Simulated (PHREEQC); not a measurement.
A solution holds 0.12 mol SrCl2, 0.00039 mol Na2SO4 and 0.00062 mol KCl per kg of water, at 7.1 °C. Closed to the air; pH follows from the charge balance.

All values are PHREEQC results (ion-association model, phreeqc.dat), not measurements.

Question: The ionic strength comes out as 0.361 mol/kgw. What activity coefficients do K+, Na+, Sr+2, Cl-, SO4-2 get?

Answer: K+ 0.67, Na+ 0.73, Sr+2 0.29, Cl- 0.68, SO4-2 0.24.

Precipitation was switched off in this run. The solution is supersaturated, for example in Celestite, so a real one may precipitate; this is no full list. Constants without temperature data keep their 25 °C values here.
